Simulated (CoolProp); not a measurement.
The fluid at 293.15 K and 0.465 MPa is compressed adiabatically to 1.15 MPa with isentropic efficiency 0.8. The same conditions are run with several fluids, on thermodynamics alone (safety and materials aside).

Computed with CoolProp (reference Helmholtz-energy equation of state of each fluid (R1123: Akasaka 2020; C2F6 (R116): Lemmon 2006; hydrogen chloride: Thol 2018; R407C: Lemmon 2003)). Blends and air are pseudo-pure fits.

Task: Rank R1123, C2F6 (R116), hydrogen chloride, R407C by work (kJ/kg), highest first.

Result: hydrogen chloride (83.7), R1123 (33.0), R407C (30.3), C2F6 (R116) (19.2)

```csv
fluid,final temperature (K),final density (kg/m³)
R1123,336.7,37.0
C2F6 (R116),322.1,65.6
hydrogen chloride,399.8,13.0
R407C,336.4,40.6
```
